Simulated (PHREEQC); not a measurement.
# Hard or scaling water: speciation

A solution holds 0.0013 mol/kgw CaSO4 and 0.00013 mol/kgw NaF, at 25 °C. Closed to the air; pH follows from the charge balance.

All values are PHREEQC results (ion-association model, phreeqc.dat), not measurements.

**Question.** Give the saturation index SI = log(IAP/K) of Fluorite (CaF2), Gypsum (CaSO4:2H2O), before anything precipitates. Which could form?

**Answer.** Fluorite -0.30; Gypsum -1.54. All of them are undersaturated. (pH 7.04.)
